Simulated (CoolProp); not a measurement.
The fluid at 325.5 K and 9.48 MPa is throttled through a valve to 1.53 MPa with no heat exchange. The same conditions are run with several fluids, on thermodynamics alone (safety and materials aside).

Model: reference Helmholtz-energy equation of state of each fluid (R407C: Lemmon 2003; R11: Jacobsen 1992; neopentane: Lemmon 2006; carbonyl sulfide: Lemmon 2006; R1234ze(Z): Akasaka 2019), in CoolProp. Blends and air are pseudo-pure fits.

```csv
fluid,temperature change (K),final phase,final density (kg/m³)
R407C,-17.0,"two-phase, vapour fraction 0.146",340
R11,+2.8,liquid,1410
neopentane,+2.0,liquid,553
carbonyl sulfide,-20.0,"two-phase, vapour fraction 0.117",282
R1234ze(Z),+1.2,liquid,1150
```
